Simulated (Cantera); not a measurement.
## CO + NH3 + H2 (carbon deposition, reforming and gasification)

Feed: 1 mol CO, 0.68 mol NH3, a varied amount of H2, held at 2473 K and 1.00 bar.

These are equilibrium values from Cantera (NASA tables, ideal gas, pure condensed phases), not measurements of a reactor. Candidate condensed phases: C, C6H6, C7H8, C8H18, H2O; 136 gas species. Kinetics and transport are ignored.

```csv
n(H2) (mol),log p H2,log p CO,log p N2,log p H,log p H2O,log p HCN
1.5,-0.20,-0.59,-1.06,-1.75,-3.58,-3.60
2,-0.17,-0.64,-1.11,-1.74,-3.59,-3.62
2.6,-0.15,-0.70,-1.17,-1.73,-3.62,-3.65
3.5,-0.12,-0.77,-1.24,-1.71,-3.65,-3.69
4.6,-0.10,-0.85,-1.32,-1.70,-3.69,-3.73
6.1,-0.08,-0.93,-1.40,-1.69,-3.74,-3.79
8.1,-0.07,-1.02,-1.49,-1.69,-3.79,-3.85
11,-0.06,-1.13,-1.60,-1.68,-3.86,-3.92
14,-0.05,-1.22,-1.69,-1.68,-3.92,-3.98
19,-0.04,-1.34,-1.80,-1.67,-4.00,-4.06
25,-0.03,-1.44,-1.91,-1.67,-4.07,-4.14
```
log p: log10 of the partial pressure in bar; nothing condenses.

From 1.5 mol H2 to 25 mol H2 nothing is condensed. The main C-bearing gas is CO throughout.
